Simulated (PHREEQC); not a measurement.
Part of a PHREEQC output (ion-association model, phreeqc.dat) (species under 1e-09 mol/kgw left out):

```
Initial solution 1.

-----------------------------Solution composition------------------------------

	Elements           Molality       Moles

	F                 2.310e-01   2.310e-01
	N(-3)             8.000e-02   8.000e-02
	S(6)              1.300e-04   1.300e-04

----------------------------Description of solution----------------------------

                                       pH  =   2.716      Charge balance
                                       pe  =   4.000
    Specific Conductance (µS/cm,  25°C)  = 8300
                        Density (g/cm³)  =   0.99952
                               Volume (L)  =   1.00648
                        Activity of water  =   0.995
                 Ionic strength (mol/kgw)  =   8.236e-02
                       Mass of water (kg)  =   1.000e+00
                 Total alkalinity (eq/kg)  =  -1.513e-01
                       Temperature (°C)  =  25.00
                  Electrical balance (eq)  =   8.479e-13
 Percent error, 100*(Cat-|An|)/(Cat+|An|)  =   0.00
                               Iterations  =   8
                                  Total H  = 1.114837e+02
                                  Total O  = 5.550674e+01

----------------------------Distribution of species----------------------------

                                               Log       Log       Log    mole V
   Species          Molality    Activity  Molality  Activity     Gamma  cm³/mol

   H+              2.310e-03   1.925e-03    -2.636    -2.716    -0.079      0.00
   H2O             5.551e+01   9.951e-01     1.744    -0.002     0.000     18.07
F             2.310e-01
   HF              1.227e-01   1.251e-01    -0.911    -0.903     0.008     12.50
   F-              5.582e-02   4.332e-02    -1.253    -1.363    -0.110     -1.07
   HF2-            2.624e-02   2.079e-02    -1.581    -1.682    -0.101     22.30
N(-3)         8.000e-02
   NH4+            7.997e-02   6.088e-02    -1.097    -1.216    -0.118     18.15
   NH4SO4-         3.436e-05   2.722e-05    -4.464    -4.565    -0.101     38.05
   NH3             1.769e-08   1.803e-08    -7.752    -7.744     0.008     24.42
S(6)          1.300e-04
   SO4-2           8.744e-05   3.471e-05    -4.058    -4.460    -0.401     15.48
   NH4SO4-         3.436e-05   2.722e-05    -4.464    -4.565    -0.101     38.05
   HSO4-           8.199e-06   6.496e-06    -5.086    -5.187    -0.101     40.51

------------------------------Saturation indices-------------------------------

  Phase               SI** log IAP   log K(298 K,   1 atm)

  H2(g)           -13.48    -16.58   -3.10  H2
  H2O(g)           -1.50     -0.00    1.50  H2O
  NH3(g)           -9.54     -7.74    1.80  NH3
  O2(g)           -56.33    -59.22   -2.89  O2

**For a gas, SI = log10(fugacity). Fugacity = pressure * phi / 1 atm.
  For ideal gases, phi = 1.
```

### Question
What share of the S does its main species hold, and what mean charge does dissolved S carry?

### Answer
SO4-2 holds 67 % of the S; over all its species the charge per S is -1.67.

No solid was allowed to form. Rows of some solids may be left out of the saturation table. The pe isn't typed and stays at its default of 4, so the indices of metals, sulfur and redox gases mean little. The printed conductance leaves out ions that have no diffusion coefficient in the database.
